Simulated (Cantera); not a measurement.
## Adiabatic ignition

An adiabatic, constant-pressure homogeneous reactor starts with 6.37 % C₂H₄, 19.7 % O₂, 73.9 % N₂, at 1773 K and 9.87 atm.

Detailed kinetics in Cantera: GRI-Mech 3.0 (53 species, 325 reactions). GRI-Mech 3.0 was tuned for natural gas; its chemistry of ethylene as a main component is partial and can be far from experiment. Above 3000 K some thermodynamic fits are extrapolated.

```tsv
t (s)	T (K)	x C₂H₄	x O₂	x C₂H₆	x NO₂	x CH₄
1.00e-6	1777	0.0609	0.194	4.23e-6	1.67e-12	3.44e-5
3.80e-6	2906	<1e-12	0.0358	<1e-12	3.39e-7	<1e-12
1.44e-5	3106	<1e-12	0.0299	<1e-12	2.21e-6	<1e-12
5.48e-5	3098	<1e-12	0.0268	<1e-12	6.89e-6	<1e-12
0.000208	3089	<1e-12	0.0247	<1e-12	9.96e-6	<1e-12
0.000790	3089	<1e-12	0.0246	<1e-12	1.01e-5	<1e-12
0.00300	3089	<1e-12	0.0246	<1e-12	1.01e-5	<1e-12
0.0114	3089	<1e-12	0.0246	<1e-12	1.01e-5	<1e-12
0.0433	3089	<1e-12	0.0246	<1e-12	1.01e-5	<1e-12
0.164	3089	<1e-12	0.0246	<1e-12	1.01e-5	<1e-12
0.624	3089	<1e-12	0.0246	<1e-12	1.01e-5	<1e-12
2.37	3089	<1e-12	0.0246	<1e-12	1.01e-5	<1e-12
9.00	3089	<1e-12	0.0246	<1e-12	1.01e-5	<1e-12
```
x: mole fraction; the columns are a selection and need not sum to one.

```json
{
 "time_of_steepest_temperature_rise": "1.72 µs",
 "temperature at 9.00 s": "3089 K",
 "equilibrium_temperature": "3089 K",
 "x(C₂H₄) at 9.00 s": "<1e-12 (gas-phase equilibrium <1e-12)",
 "x(O₂) at 9.00 s": "0.0246 (gas-phase equilibrium 0.0246)",
 "x(C₂H₆) at 9.00 s": "<1e-12 (gas-phase equilibrium <1e-12)"
}
```
